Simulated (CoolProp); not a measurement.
The fluid at 298.15 K and 0.0424 MPa (gas) is heated at constant pressure to 321.5 K. The same conditions are run with several fluids, on thermodynamics alone (safety and materials aside).

Computed with CoolProp (reference Helmholtz-energy equation of state of each fluid (n-pentane: Thol 2019; sulfur hexafluoride: Guder 2009; isopentane: Lemmon 2006; oxygen: Schmidt 1985; R141b: Lemmon 2006)).

Question: Rank n-pentane, sulfur hexafluoride, isopentane, oxygen, R141b by heat (kJ/kg), highest first.

Answer: n-pentane (40.5), isopentane (40.2), oxygen (21.5), R141b (18.4), sulfur hexafluoride (16.0)

```json
[
 {"fluid": "n-pentane", "final density (kg/m³)": "1.16"},
 {"fluid": "sulfur hexafluoride", "final density (kg/m³)": "2.33"},
 {"fluid": "isopentane", "final density (kg/m³)": "1.16"},
 {"fluid": "oxygen", "final density (kg/m³)": "0.508"},
 {"fluid": "R141b", "final density (kg/m³)": "1.88"}
]
```

Above 300 K oxygen's equation is extrapolated.
